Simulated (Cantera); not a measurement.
Feed: 1 mol SiF₄, a varied amount of C₂H₂, 43 mol H₂, at 0.100 bar.

Method: chemical equilibrium by Gibbs-energy minimisation in Cantera with the NASA 1993 tables (ideal gas, pure condensed phases). Candidate condensed phases: C, C₆H₆, C₇H₈, C₈H₁₈, Si, SiC; 113 gas species. The tables' values for SiF₂, SiF₃ are old estimates. Rates play no part.

Stable condensed phases, one row left out:

```
T in K \ n(C₂H₂) in mol
         0.015 0.018 0.023 0.029 0.037 0.047  0.06 0.076 0.096  0.12  0.15  0.19
   2275      A     A     A     A     A     A     A     A     B     B     B     B
   2225      A     A     A     A     A     A     B     B     B     B     B     B
   2175      A     A     A     B     B     B     B     B     B     B     B     B
   2125      A     B     B     B     B     B     B     B     B     B     B     C
   2075      B     B     B     B     B     B     B     B     B     B     B     C
   1975      B     B     B     B     B     B     B     B     B     B     C     C
   1925      B     B     B     B     B     B     B     B     B     C     C     C
   1875      B     B     B     B     B     B     B     B     B     C     C     C
   1825      B     B     B     B     B     B     B     B     C     C     C     C
   1775      B     B     B     B     B     B     B     B     C     C     C     C
```

A: gas only; B: SiC; C: C + SiC.

**Question.** Give the row for 2025 K.

**Answer.** 0.015: SiC; 0.018: SiC; 0.023: SiC; 0.029: SiC; 0.037: SiC; 0.047: SiC; 0.06: SiC; 0.076: SiC; 0.096: SiC; 0.12: SiC; 0.15: C + SiC; 0.19: C + SiC.
